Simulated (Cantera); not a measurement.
**Silicon oxide and oxynitride deposition: Si2H6 + CO2**

Charge: 1 mol Si2H6, 0.72 mol CO2.

Method: chemical equilibrium by Gibbs-energy minimisation in Cantera with the NASA 1993 tables (ideal gas, pure condensed phases). Candidate condensed phases: C, C6H6, C7H8, C8H18, H2O, Si, SiC, SiO2; 123 gas species. The feed counts by its element totals alone. Each liquid is taken as pure. Mutual solubility and eutectic melting of coexisting phases are not modelled. The tables hold silica as quartz up to 1696 K and as liquid above; real silica turns to tridymite and cristobalite and melts near 1996 K. The numbers say what is thermodynamically allowed, not how fast it happens.

Stable condensed phases:

```
T in °C \ P in Pa
              5     17     59    210    710   2400   8400  29000 100000
   1577       A      B      B      B      B      B      B      C      C
   1477       A      B      B      B      B      B      C      C      C
   1377       A      A      A      A      A      C      C      C      C
   1277       A      A      A      A      C      C      C      C      C
   1177       A      A      D      C      C      C      C      C      C
   1077       A      C      C      C      C      C      C      C      C
    977       C      C      C      C      C      C      C      C      C
    877       C      C      C      C      C      C      C      C      C
    777       C      C      C      C      C      C      C      C      C
    677       C      C      C      C      C      C      C      C      C
    577       C      C      C      C      C      C      C      C      C
    477       C      C      C      C      C      C      C      C      C
```

A: SiC; B: Si + SiC; C: Si + SiC + SiO2; D: SiC + SiO2.
